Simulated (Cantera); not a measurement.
Thermodynamics of silicon oxide and oxynitride deposition, feed TEOS + N2O + N2

Feed: 1 mol TEOS, a varied amount of N2O, 7.2 mol N2, equilibrated at 7.40 Pa.

Cantera equilibrium calculation (NASA polynomials, part measured and part estimated; ideal gas, pure solids and liquids). Candidate condensed phases: C, C6H6, C7H8, C8H18, H2O, Si, SiC, SiO2, Si2N2O, Si3N4; 151 gas species. The feed counts by its element totals alone. Mutual solubility and eutectic melting of coexisting phases are not modelled. The tables hold silica as quartz up to 1696 K and as liquid above; real silica turns to tridymite and cristobalite and melts near 1996 K. Equilibrium is a limit: real reactors are often held back by kinetics, nucleation or transport.

Stable condensed phases:

```
T in K \ n(N2O) in mol
         3.1 3.9 4.9 6.1 7.6 9.5  12  15  19  23  29  37
   1350    A   A   B   C   C   C   C   C   C   C   C   C
   1250    D   D   B   C   C   C   C   C   C   C   C   C
   1150    D   D   B   C   C   C   C   C   C   C   C   C
   1050    D   D   B   C   C   C   C   C   C   C   C   C
    950    E   E   E   C   C   C   C   C   C   C   C   C
    850    E   E   E   C   C   C   C   C   C   C   C   C
    750    E   E   E   C   C   C   C   C   C   C   C   C
    650    E   E   E   E   E   C   C   C   C   C   C   C
    550    E   E   E   E   E   E   E   E   C   C   C   C
```

A: SiC + Si2N2O; B: SiO2 + Si2N2O; C: SiO2; D: C + Si2N2O; E: C + SiO2.
